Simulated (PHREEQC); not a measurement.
PHREEQC input (ion-association model, wateq4f.dat):

```
SOLUTION 1
  temp 90
  units mol/kgw
  pH 7 charge
  Cl 0.396
  Ca 0.068
END
```

Output (species under 1e-08 mol/kgw left out):

```
Initial solution 1.

-----------------------------Solution composition------------------------------

	Elements           Molality       Moles

	Ca                6.800e-02   6.800e-02
	Cl                3.960e-01   3.960e-01

----------------------------Description of solution----------------------------

                                       pH  =   0.714      Charge balance
                                       pe  =   4.000
                        Activity of water  =   0.988
                 Ionic strength (mol/kgw)  =   4.640e-01
                       Mass of water (kg)  =   1.000e+00
                 Total alkalinity (eq/kg)  =  -2.600e-01
                       Temperature (°C)  =  90.00
                  Electrical balance (eq)  =   1.768e-14
 Percent error, 100*(Cat-|An|)/(Cat+|An|)  =   0.00
                               Iterations  =   8
                                  Total H  = 1.112724e+02
                                  Total O  = 5.550622e+01

----------------------------Distribution of species----------------------------

                                               Log       Log       Log    mole V
   Species          Molality    Activity  Molality  Activity     Gamma  cm³/mol

   H+              2.600e-01   1.931e-01    -0.585    -0.714    -0.129      0.00
   H2O             5.551e+01   9.877e-01     1.744    -0.005     0.000     18.66
Ca            6.800e-02
   Ca+2            6.800e-02   1.481e-02    -1.167    -1.830    -0.662     (0)
Cl            3.960e-01
   Cl-             3.960e-01   2.424e-01    -0.402    -0.615    -0.213     (0)

------------------------------Saturation indices-------------------------------

  Phase               SI** log IAP   log K(363 K,   1 atm)

  H2(g)            -9.43    -12.81   -3.38  H2
  H2O(g)           -0.13     -0.01    0.13  H2O
  O2(g)           -46.44    -49.55   -3.11  O2
  Portlandite     -19.14     -0.41   18.73  Ca(OH)2

**For a gas, SI = log10(fugacity). Fugacity = pressure * phi / 1 atm.
  For ideal gases, phi = 1.
```

No solid was allowed to form. Away from 25 °C the constants follow the database's enthalpies or fits; those with neither stay at their 25 °C values. Rows of some solids may be left out of the saturation table. The pe isn't typed and stays at its default of 4, so the indices of metals, sulfur and redox gases mean little. Solids whose constants lack an enthalpy keep their 25 °C log K in the table.
